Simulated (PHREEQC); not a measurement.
PHREEQC input (ion-association model, wateq4f.dat):

```
SOLUTION 1
  temp 25
  units mmol/kgw
  pH 7 charge
  B 64
  F 256
  Cu(2) 32
  Cl 3.7
END
```

Output (species under 1e-10 mol/kgw left out):

```
Initial solution 1.

-----------------------------Solution composition------------------------------

	Elements           Molality       Moles

	B                 6.400e-02   6.400e-02
	Cl                3.700e-03   3.700e-03
	Cu(2)             3.200e-02   3.200e-02
	F                 2.560e-01   2.560e-01

----------------------------Description of solution----------------------------

                                       pH  =   2.433      Charge balance
                                       pe  =   4.000
                        Activity of water  =   0.998
                 Ionic strength (mol/kgw)  =   9.944e-02
                       Mass of water (kg)  =   1.000e+00
                 Total alkalinity (eq/kg)  =  -1.957e-01
                       Temperature (°C)  =  25.00
                  Electrical balance (eq)  =   1.635e-10
 Percent error, 100*(Cat-|An|)/(Cat+|An|)  =   0.00
                               Iterations  =  11
                                  Total H  = 1.110327e+02
                                  Total O  = 5.551452e+01

----------------------------Distribution of species----------------------------

                                               Log       Log       Log    mole V
   Species          Molality    Activity  Molality  Activity     Gamma  cm³/mol

   H+              4.469e-03   3.690e-03    -2.350    -2.433    -0.083      0.00
   H2O             5.551e+01   9.981e-01     1.744    -0.001     0.000     18.07
B             6.400e-02
   BF4-            5.909e-02   4.403e-02    -1.229    -1.356    -0.128     (0)
   BF3OH-          2.945e-03   2.195e-03    -2.531    -2.659    -0.128     (0)
   H3BO3           1.420e-03   1.453e-03    -2.848    -2.838     0.010     (0)
   BF2(OH)2-       5.455e-04   4.065e-04    -3.263    -3.391    -0.128     (0)
   BF(OH)3-        1.034e-06   7.704e-07    -5.986    -6.113    -0.128     (0)
   H2BO3-          3.041e-10   2.266e-10    -9.517    -9.645    -0.128     (0)
Cl            3.700e-03
   Cl-             3.579e-03   2.737e-03    -2.446    -2.563    -0.117     (0)
   CuCl+           1.209e-04   9.302e-05    -3.918    -4.031    -0.114     (0)
   CuCl2           1.336e-07   1.367e-07    -6.874    -6.864     0.010     (0)
Cu(2)         3.200e-02
   Cu+2            3.149e-02   1.263e-02    -1.502    -1.899    -0.397     (0)
   CuF+            3.917e-04   3.061e-04    -3.407    -3.514    -0.107     (0)
   CuCl+           1.209e-04   9.302e-05    -3.918    -4.031    -0.114     (0)
   CuCl2           1.336e-07   1.367e-07    -6.874    -6.864     0.010     (0)
   CuOH+           4.439e-08   3.416e-08    -7.353    -7.466    -0.114     (0)
   Cu2(OH)2+2      1.369e-09   5.107e-10    -8.864    -9.292    -0.428     (0)
F             2.560e-01
   BF4-            5.909e-02   4.403e-02    -1.229    -1.356    -0.128     (0)
   HF              7.204e-03   7.371e-03    -2.142    -2.132     0.010     (0)
   BF3OH-          2.945e-03   2.195e-03    -2.531    -2.659    -0.128     (0)
   F-              1.748e-03   1.332e-03    -2.757    -2.875    -0.118     (0)
   BF2(OH)2-       5.455e-04   4.065e-04    -3.263    -3.391    -0.128     (0)
   CuF+            3.917e-04   3.061e-04    -3.407    -3.514    -0.107     (0)
   H2F2            1.384e-04   1.416e-04    -3.859    -3.849     0.010     (0)
   HF2-            4.944e-05   3.767e-05    -4.306    -4.424    -0.118     (0)
   BF(OH)3-        1.034e-06   7.704e-07    -5.986    -6.113    -0.128     (0)

------------------------------Saturation indices-------------------------------

  Phase               SI** log IAP   log K(298 K,   1 atm)

  Atacamite        -6.40      0.94    7.34  Cu2(OH)3Cl
  Cu(OH)2          -5.67      2.97    8.64  Cu(OH)2
  CuF2             -7.03     -7.65   -0.62  CuF2
  CuF2:2H2O        -3.10     -7.65   -4.55  CuF2:2H2O
  H2(g)           -12.87    -16.02   -3.15  H2
  H2O(g)           -1.51     -0.00    1.51  H2O
  Melanothallite  -10.75     -7.02    3.73  CuCl2
  O2(g)           -57.46    -60.35   -2.89  O2
  Tenorite         -4.65      2.97    7.62  CuO

**For a gas, SI = log10(fugacity). Fugacity = pressure * phi / 1 atm.
  For ideal gases, phi = 1.
```

Precipitation was switched off in this run. Real BF4- forms and hydrolyses slowly; the run takes it at equilibrium. Rows of some solids may be left out of the saturation table. The pe isn't typed and stays at its default of 4, so the indices of metals, sulfur and redox gases mean little.
